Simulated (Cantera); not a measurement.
Source: NASA polynomial tables (part measured, part estimated), evaluated in Cantera. Values are per mole of reaction as written; species without (g) are pure solids or liquids, kept so even where they would boil at 1 bar.

### Question
Between 300 and 2700 K, where is each reaction favourable under standard conditions?
- 3 NO₂(g) + 2 B = 3 NO(g) + B₂O₃(g)

### Answer
- 3 NO₂(g) + 2 B = 3 NO(g) + B₂O₃(g): ΔG° is -720 kJ at 300 K and -1141 kJ at 2700 K; it stays negative (K > 1). ΔH° is -797 kJ and ΔS° 127 J/K at 2700 K.
